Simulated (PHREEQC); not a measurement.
PHREEQC input (ion-association model, wateq4f.dat):

```
SOLUTION 1
  temp 60
  units mol/kgw
  pH 7 charge
  F 0.732
  Na 0.68
END
```

Output (species under 1e-08 mol/kgw left out):

```
Initial solution 1.

-----------------------------Solution composition------------------------------

	Elements           Molality       Moles

	F                 7.320e-01   7.320e-01
	Na                6.800e-01   6.800e-01

----------------------------Description of solution----------------------------

                                       pH  =   4.816      Charge balance
                                       pe  =   4.000
                        Activity of water  =   0.978
                 Ionic strength (mol/kgw)  =   6.086e-01
                       Mass of water (kg)  =   1.000e+00
                 Total alkalinity (eq/kg)  =  -5.200e-02
                       Temperature (°C)  =  60.00
                  Electrical balance (eq)  =  -1.920e-13
 Percent error, 100*(Cat-|An|)/(Cat+|An|)  =  -0.00
                               Iterations  =   5
                                  Total H  = 1.110644e+02
                                  Total O  = 5.550622e+01

----------------------------Distribution of species----------------------------

                                               Log       Log       Log    mole V
   Species          Molality    Activity  Molality  Activity     Gamma  cm³/mol

   H+              2.049e-05   1.529e-05    -4.688    -4.816    -0.127      0.00
   H2O             5.551e+01   9.779e-01     1.744    -0.010     0.000     18.32
F             7.320e-01
   F-              5.702e-01   3.415e-01    -0.244    -0.467    -0.223     (0)
   NaF             7.147e-02   8.222e-02    -1.146    -1.085     0.061     (0)
   HF2-            3.839e-02   2.299e-02    -1.416    -1.638    -0.223     (0)
   HF              1.332e-02   1.532e-02    -1.876    -1.815     0.061     (0)
   H2F2            1.389e-04   1.598e-04    -3.857    -3.796     0.061     (0)
Na            6.800e-01
   Na+             6.085e-01   4.184e-01    -0.216    -0.378    -0.163     (0)
   NaF             7.147e-02   8.222e-02    -1.146    -1.085     0.061     (0)

------------------------------Saturation indices-------------------------------

  Phase               SI** log IAP   log K(333 K,   1 atm)

  H2(g)           -17.63    -20.92   -3.29  H2
  H2O(g)           -0.71     -0.01    0.70  H2O
  O2(g)           -37.39    -40.46   -3.06  O2

**For a gas, SI = log10(fugacity). Fugacity = pressure * phi / 1 atm.
  For ideal gases, phi = 1.
```

No solid was allowed to form. Away from 25 °C the constants follow the database's enthalpies or fits; those with neither stay at their 25 °C values. Rows of some solids may be left out of the saturation table. The pe isn't typed and stays at its default of 4, so the indices of metals, sulfur and redox gases mean little. Solids whose constants lack an enthalpy keep their 25 °C log K in the table.
